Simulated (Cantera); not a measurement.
Cantera run:

```python
import numpy as np
import cantera as ct

gas_names = """
    C CCL CCL2 CCL3 CCL4 CH CHCL CHCL3 CH2 CH2CL2 CH3 CH3CL CH4 C2 C2CL2 C2CL4 C2CL6 C2H C2HCL
    C2H2,acetylene C2H2,vinylidene C2H3,vinyl C2H4 C2H5 C2H6 C3 C3H3,propargyl C3H4,allene C3H4,propyne
    C3H4,cyclo- C3H5,allyl C3H6,propylene C3H6,cyclo- C3H7,n-propyl C3H7,i-propyl C3H8 C4 C4H2
    C4H4,1,3-cyclo- C4H6,butadiene C4H6,2-butyne C4H6,cyclo- C4H8,1-butene C4H8,cis2-buten
    C4H8,tr2-butene C4H8,isobutene C4H8,cyclo- C4H9,n-butyl C4H9,i-butyl C4H9,s-butyl C4H9,t-butyl
    C4H10,isobutane C4H10,n-butane C5 C5H6,1,3cyclo- C5H8,cyclo- C5H10,1-pentene C5H10,cyclo-
    C5H11,pentyl C5H11,t-pentyl C5H12,n-pentane C5H12,i-pentane CH3C(CH3)2CH3 C6H2 C6H5,phenyl C6H6
    C6H10,cyclo- C6H12,1-hexene C6H12,cyclo- C6H13,n-hexyl C7H7,benzyl C7H8 C7H14,1-heptene
    C7H15,n-heptyl C7H16,n-heptane C8H8,styrene C8H10,ethylbenz C8H16,1-octene C8H17,n-octyl
    C8H18,isooctane C8H18,n-octane C9H19,n-nonyl C10H8,naphthale C10H21,n-decyl C12H9,o-bipheny
    C12H10,bipheny CL CL2 H HCL H2 Si SiC SiC2 SiC4H12 SiCL SiCL2 SiCL3 SiCL4 SiH SiHCL3 SiH2 SiH2CL2
    SiH3 SiH3CL SiH4 Si2 Si2C Si3
""".split()
cond_names = """
    C(gr) C6H6(L) C7H8(L) C8H18(L),n-octa Si(cr) Si(L) SiC(b)
""".split()


def load(file, names, dense=False):
    # The tables refer to 1 bar. Condensed volumes are neglected.
    table = {s.name: s for s in ct.Species.list_from_file(file)}
    out = []
    for n in names:
        d = dict(table[n].input_data)
        d["thermo"] = dict(d["thermo"], **{"reference-pressure": 1e5})
        if dense:
            d["equation-of-state"] = {"model": "constant-volume", "density": "1e6 g/cm^3"}
        out.append(ct.Species.from_dict(d))
    return out


gas = ct.Solution(thermo="ideal-gas", species=load("nasa_gas.yaml", gas_names))
cond = {s.name: ct.Solution(thermo="fixed-stoichiometry", species=[s], name=s.name)
        for s in load("nasa_condensed.yaml", cond_names, dense=True)}
atoms = {
    'SiCl4': {'Si': 1, 'CL': 4},
    'C2H4': {'C': 2, 'H': 4},
    'H2': {'H': 2},
    'CH4': {'C': 1, 'H': 4},
}
top_T = {'C(gr)': 4500, 'SiC(b)': 3050}  # K; cautious upper limits of use, not melting points


def equilibrate(T, P, feed):
    n = {}
    for name, mol in feed.items():
        for a, k in atoms[name].items():
            n[a] = n.get(a, 0.0) + k * mol
    gas.TPX = T, P, n
    mass = sum(n.values()) * gas.mean_molecular_weight
    gas.equilibrate("TP")
    valid = [c for c in cond.values() if c.min_temp <= T <= top_T.get(c.name, c.max_temp)]
    mix = ct.Mixture([(gas, mass / gas.mean_molecular_weight)] + [(c, 0.0) for c in valid])
    mix.T, mix.P = T, P
    mix.equilibrate("TP", solver="vcs", rtol=1e-11, max_steps=5000)
    return mix


results = []
feed = {'SiCl4': 1, 'C2H4': 0.009, 'H2': 77, 'CH4': 0.72}  # mol
P = 50000  # Pa
for T in [1223, 1273, 1323, 1373, 1423, 1473, 1523, 1573, 1623, 1673, 1723, 1773, 1823, 1873]:
    mix = equilibrate(T, P, feed)
    results.append((T, P, feed, dict(zip(mix.species_names, mix.species_moles))))

top = {s: max(r[3][s] / sum(r[3][g] for g in gas_names) for r in results) for s in gas_names}
cols = sorted((s for s in top if top[s] > 1e-06), key=lambda s: -top[s])[:9]
seen = [c for c in cond_names if any(r[3].get(c, 0) > 1e-12 for r in results)]
print("log10 of partial pressures in bar; condensed amounts in mol")
print(f"{'T/K':>10s}" + "".join(f"{s[:9]:>10s}" for s in cols + seen))
for T, P, feed, n in results:
    ng = sum(n[g] for g in gas_names)
    print(f"{T:10.4g}" + "".join(f"{np.log10(max(n[s] / ng * P / 1e5, 1e-99)):10.3f}" for s in cols)
          + "".join(f"{n.get(c, 0):10.4g}" for c in seen))
```

It prints:

```
log10 of partial pressures in bar; condensed amounts in mol
       T/K        H2       HCL     SiCL2     SiCL4    SiHCL3         H     SiCL3   SiH2CL2       CH4    SiC(b)
      1223    -0.320    -1.711    -3.651    -3.145    -3.264    -6.682    -3.849    -4.258    -4.294    0.7298
      1273    -0.320    -1.700    -3.345    -3.310    -3.329    -6.307    -3.736    -4.207    -4.580    0.7338
      1323    -0.321    -1.689    -3.131    -3.530    -3.456    -5.960    -3.699    -4.226    -4.777    0.7353
      1373    -0.321    -1.681    -2.994    -3.798    -3.637    -5.638    -3.729    -4.307    -4.900     0.736
      1423    -0.321    -1.675    -2.913    -4.097    -3.853    -5.338    -3.804    -4.426    -4.973    0.7363
      1473    -0.321    -1.671    -2.866    -4.407    -4.084    -5.059    -3.903    -4.566    -5.017    0.7365
      1523    -0.322    -1.669    -2.838    -4.714    -4.316    -4.797    -4.014    -4.712    -5.044    0.7365
      1573    -0.322    -1.668    -2.822    -5.012    -4.543    -4.552    -4.127    -4.857    -5.062    0.7366
      1623    -0.322    -1.667    -2.812    -5.298    -4.762    -4.321    -4.239    -4.998    -5.074    0.7366
      1673    -0.322    -1.667    -2.805    -5.569    -4.969    -4.104    -4.347    -5.134    -5.083    0.7367
      1723    -0.322    -1.667    -2.802    -5.826    -5.167    -3.900    -4.450    -5.263    -5.090    0.7367
      1773    -0.322    -1.666    -2.800    -6.070    -5.355    -3.707    -4.550    -5.386    -5.095    0.7367
      1823    -0.322    -1.666    -2.799    -6.301    -5.533    -3.524    -4.645    -5.504    -5.098    0.7366
      1873    -0.322    -1.666    -2.801    -6.521    -5.703    -3.351    -4.736    -5.616    -5.099    0.7365
```

Method: chemical equilibrium by Gibbs-energy minimisation in Cantera with the NASA 1993 tables (ideal gas, pure condensed phases). The tables' values for SiCl3, SiCl are old estimates; treat these amounts as uncertain. Gases not in the tables: Si2H6 and higher silanes.
